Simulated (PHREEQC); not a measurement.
PHREEQC input (ion-association model, wateq4f.dat):

```
SOLUTION 1
  temp 10
  units mmol/kgw
  pH 7 charge
  F 2.6
  N(-3) 40
  Cl 0.98
  Li 0.98
END
```

Output (species under 1e-12 mol/kgw left out):

```
Initial solution 1.

-----------------------------Solution composition------------------------------

	Elements           Molality       Moles

	Cl                9.800e-04   9.800e-04
	F                 2.600e-03   2.600e-03
	Li                9.800e-04   9.800e-04
	N(-3)             4.000e-02   4.000e-02

----------------------------Description of solution----------------------------

                                       pH  =  10.876      Charge balance
                                       pe  =   4.000
                        Activity of water  =   0.999
                 Ionic strength (mol/kgw)  =   3.815e-03
                       Mass of water (kg)  =   1.000e+00
                 Total alkalinity (eq/kg)  =   3.740e-02
                       Temperature (°C)  =  10.00
                  Electrical balance (eq)  =  -1.953e-15
 Percent error, 100*(Cat-|An|)/(Cat+|An|)  =  -0.00
                               Iterations  =   8
                                  Total H  = 1.111355e+02
                                  Total O  = 5.550645e+01

----------------------------Distribution of species----------------------------

                                               Log       Log       Log    mole V
   Species          Molality    Activity  Molality  Activity     Gamma  cm³/mol

   OH-             2.346e-04   2.196e-04    -3.630    -3.658    -0.029     (0)
   H+              1.413e-11   1.331e-11   -10.850   -10.876    -0.026      0.00
   H2O             5.551e+01   9.992e-01     1.744    -0.000     0.000     18.02
Cl            9.800e-04
   Cl-             9.800e-04   9.174e-04    -3.009    -3.037    -0.029     (0)
F             2.600e-03
   F-              2.600e-03   2.434e-03    -2.585    -2.614    -0.029     (0)
   HF              3.738e-11   3.742e-11   -10.427   -10.427     0.000     (0)
Li            9.800e-04
   Li+             9.800e-04   9.200e-04    -3.009    -3.036    -0.027     (0)
N(-3)         4.000e-02
   NH3             3.717e-02   3.717e-02    -1.430    -1.430     0.000     (0)
   NH4+            2.835e-03   2.655e-03    -2.548    -2.576    -0.028     (0)

------------------------------Saturation indices-------------------------------

  Phase               SI** log IAP   log K(283 K,   1 atm)

  H2(g)           -29.75    -32.83   -3.08  H2
  H2O(g)           -1.92     -0.00    1.92  H2O
  NH3(g)           -3.52     -1.43    2.09  NH3
  O2(g)           -29.05    -31.81   -2.77  O2

**For a gas, SI = log10(fugacity). Fugacity = pressure * phi / 1 atm.
  For ideal gases, phi = 1.
```

Precipitation was switched off in this run. Constants without temperature data keep their 25 °C values here. Rows of some solids may be left out of the saturation table. The pe isn't typed and stays at its default of 4, so the indices of metals, sulfur and redox gases mean little. Solids whose constants lack an enthalpy keep their 25 °C log K in the table.
